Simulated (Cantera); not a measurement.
# Adiabatic ignition

An adiabatic, constant-pressure homogeneous reactor starts with C2H4 : O2 : N2 = 1 : 5.45 : 60 (molar parts), at 1573 K and 5.00 bar.

Detailed kinetics in Cantera: GRI-Mech 3.0 (53 species, 325 reactions). GRI-Mech 3.0 was tuned for natural gas; its chemistry of ethylene as a main component is partial and can be far from experiment.

```
t (s)     T (K)  x C2H4    x O2    x HO2      x H2       x O   x C2H6    x HCN
--------  -----  ------  ------  -------  --------  --------  -------  -------
2.00e-6    1573  0.0150  0.0820  4.72e-8   2.03e-6   1.42e-8   <1e-12   <1e-12
7.43e-6    1573  0.0149  0.0819  3.60e-5   3.54e-5   8.97e-6  6.46e-8   <1e-12
2.76e-5    1921  <1e-12  0.0415  1.68e-5   0.00137   0.00502   <1e-12  1.38e-9
0.000102   2069  <1e-12  0.0372  4.37e-6  0.000419   0.00126   <1e-12   <1e-12
0.000381   2104  <1e-12  0.0367  1.19e-6   7.85e-5  0.000225   <1e-12   <1e-12
0.00141    2108  <1e-12  0.0367  9.44e-7   4.38e-5  0.000127   <1e-12   <1e-12
0.00525    2108  <1e-12  0.0367  9.42e-7   4.36e-5  0.000127   <1e-12   <1e-12
0.0195     2108  <1e-12  0.0366  9.39e-7   4.35e-5  0.000126   <1e-12   <1e-12
0.0725     2106  <1e-12  0.0363  9.30e-7   4.33e-5  0.000124   <1e-12   <1e-12
0.269      2103  <1e-12  0.0355  9.03e-7   4.27e-5  0.000120   <1e-12   <1e-12
1.00       2099  <1e-12  0.0347  8.74e-7   4.21e-5  0.000115   <1e-12   <1e-12
```
x: mole fraction; the columns are a selection and need not sum to one.

```json
{
 "time_of_steepest_temperature_rise": "13.7 µs",
 "temperature at 1.00 s": "2099 K",
 "equilibrium_temperature": "2098 K",
 "x(C2H4) at 1.00 s": "<1e-12 (gas-phase equilibrium <1e-12)",
 "x(O2) at 1.00 s": "0.0347 (gas-phase equilibrium 0.0346)",
 "x(HO2) at 1.00 s": "8.74e-7 (gas-phase equilibrium 8.70e-7)"
}
```
